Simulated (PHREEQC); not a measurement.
TMAH is added in steps, without added water, to 1 kg of water holding 0.011 mol H3AsO4 and 4.1e-05 mol HCl, at 25 °C. Oxygen alone is held at its pressure in air (log pO2 = -0.68). The system is closed to CO2. No solid was allowed to form.

Base run: PHREEQC, ion-association model, wateq4f.dat. Each further column changes one thing. The table gives H3AsO4 (mol/kgw).

```
TMAH added (mol)      base  metal-ligand complexes left out  Davies equation for every ion  all activity coefficients set to 1  Debye-Hückel limiting law
----------------  --------  -------------------------------  -----------------------------  ----------------------------------  -------------------------
0                  0.00540                          0.00540                        0.00539                             0.00568                    0.00536
0.002625           0.00443                          0.00443                        0.00442                             0.00469                    0.00439
0.004375           0.00368                          0.00368                        0.00366                             0.00391                    0.00364
0.007              0.00238                          0.00238                        0.00237                             0.00254                    0.00235
0.009625          0.000884                         0.000884                       0.000880                            0.000946                   0.000871
0.01137            5.68e-6                          5.68e-6                        5.68e-6                             4.60e-6                    5.88e-6
0.014              3.89e-7                          3.89e-7                        3.89e-7                             3.01e-7                    4.09e-7
0.01663            9.63e-8                          9.63e-8                        9.63e-8                             7.25e-8                    1.03e-7
0.01837            3.42e-8                          3.42e-8                        3.42e-8                             2.53e-8                    3.69e-8
0.021              2.10e-9                          2.10e-9                        2.10e-9                             1.52e-9                    2.30e-9
0.02363           2.27e-14                         2.27e-14                       2.26e-14                            1.17e-14                   2.84e-14
0.02538                  0                                0                              0                                   0                          0
0.028                    0                                0                              0                                   0                          0
```

(CH3)4N+ isn't in the database: it is added as a free cation with an ion size of 4 Å.
